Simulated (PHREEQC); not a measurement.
PHREEQC input (ion-association model, phreeqc.dat):

```
SOLUTION 1
  temp 20
  pressure 100
  units mol/kgw
  pH 7 charge
  Br 0.059
  Li 0.059
END
```

Output:

```
Initial solution 1.

-----------------------------Solution composition------------------------------

	Elements           Molality       Moles

	Br                5.900e-02   5.900e-02
	Li                5.900e-02   5.900e-02

----------------------------Description of solution----------------------------

                                       pH  =   7.051      Charge balance
                                       pe  =   4.000
    Specific Conductance (µS/cm,  20°C)  = 5185
                        Density (g/cm³)  =   1.00644
                               Volume (L)  =   0.99869
                        Activity of water  =   0.998
                 Ionic strength (mol/kgw)  =   5.900e-02
                       Mass of water (kg)  =   1.000e+00
                 Total alkalinity (eq/kg)  =   2.895e-18
                       Temperature (°C)  =  20.00
                           Pressure (atm)  = 100.00
                  Electrical balance (eq)  =  -4.259e-15
 Percent error, 100*(Cat-|An|)/(Cat+|An|)  =  -0.00
                               Iterations  =   4
                                  Total H  = 1.110124e+02
                                  Total O  = 5.550622e+01

----------------------------Distribution of species----------------------------

                                               Log       Log       Log    mole V
   Species          Molality    Activity  Molality  Activity     Gamma  cm³/mol

   OH-             1.047e-07   8.401e-08    -6.980    -7.076    -0.096     -3.58
   H+              1.047e-07   8.886e-08    -6.980    -7.051    -0.071      0.00
   H2O             5.551e+01   9.980e-01     1.744    -0.001     0.000     17.97
Br            5.900e-02
   Br-             5.900e-02   4.701e-02    -1.229    -1.328    -0.099     24.68
H(0)          1.032e-25
   H2              5.158e-26   5.228e-26   -25.288   -25.282     0.006     28.56
Li            5.900e-02
   Li+             5.900e-02   4.876e-02    -1.229    -1.312    -0.083     -0.80
O(0)          0.000e+00
   O2              0.000e+00   0.000e+00   -43.557   -43.551     0.006     29.86

------------------------------Saturation indices-------------------------------

  Phase               SI** log IAP   log K(293 K, 100 atm)

  H2(g)           -22.14    -25.28   -3.14  H2
  H2O(g)           -1.60     -0.00    1.60  H2O
  O2(g)           -40.64    -43.55   -2.91  O2

**For a gas, SI = log10(fugacity). Fugacity = pressure * phi / 1 atm.
  For ideal gases, phi = 1.
```

Precipitation was switched off in this run. Species that the database lacks are ignored. Under pressure, the constants of complexes without a molar volume in the database are unreliable. Rows of some solids may be left out of the saturation table. The pe isn't typed and stays at its default of 4, so the indices of metals, sulfur and redox gases mean little. Solids without a molar volume get a wrong pressure term in the table.
